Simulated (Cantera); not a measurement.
Charge: 1 mol SiCl4, 0.8 mol C2H4, a varied amount of H2, equilibrated at 750 Torr.

Cantera equilibrium calculation (NASA polynomials, part measured and part estimated; ideal gas, pure solids and liquids). Candidate condensed phases: C, C6H6, C7H8, C8H18, Si, SiC; 109 gas species. The tables' values for SiCl3 are old estimates. Kinetics and transport are ignored.

Stable condensed phases, one row left out:

```
T in K \ n(H2) in mol
          15  22  34  51  78 120 180 280 420 640 980
   2498    A   A   A   B   B   B   B   C   C   C   C
   2348    A   A   A   A   B   B   B   B   B   B   C
   2198    A   A   A   A   A   B   B   B   B   B   B
   2048    A   A   A   A   A   A   A   B   B   B   B
   1748    A   A   A   A   A   A   A   A   A   B   B
   1598    A   A   A   A   A   A   A   A   B   B   B
   1448    A   A   A   A   A   A   A   B   B   B   B
   1298    A   A   A   A   A   B   B   B   B   B   B
   1148    A   A   A   B   B   B   B   B   B   B   B
    998    A   B   B   B   B   B   B   B   B   B   B
```

A: C + SiC; B: SiC; C: gas only.

Problem. Give the row for 1898 K.

Solution. 15: C + SiC; 22: C + SiC; 34: C + SiC; 51: C + SiC; 78: C + SiC; 120: C + SiC; 180: C + SiC; 280: C + SiC; 420: C + SiC; 640: SiC; 980: SiC.
